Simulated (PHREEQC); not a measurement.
Acid mine or pickling water: speciation

Synthetic water in mmol/kgw, 25 °C, pH 3.32, pe 8.2:

| constituent | mmol/kgw |
|---|---|
| Na | 99.3 |
| K | 11.5 |
| Ca | 0.066 |
| Mg | 5.47 |
| Cl | 6.78 |
| S(6) | 55.2 |
| Cu(2) | 0.204 |
| Ni | 0.193 |
| Mn(2) | 0.201 |
| Br | 0.353 |

Valence states are taken as typed.

The numbers come from PHREEQC with the ion-association model, wateq4f.dat.

### Question
Give the saturation index SI = log(IAP/K) of Tenorite (CuO), Chalcanthite (CuSO4:5H2O), Morenosite (NiSO4:7H2O), Gypsum (CaSO4:2H2O), Epsomite (MgSO4:7H2O), Halite (NaCl), Mirabilite (Na2SO4:10H2O), before anything precipitates. Which could form?

### Answer
Tenorite -5.42; Chalcanthite -3.66; Morenosite -3.97; Gypsum -2.20; Epsomite -2.75; Halite -5.04; Mirabilite -3.06. All of them are undersaturated. (pH 3.32.)
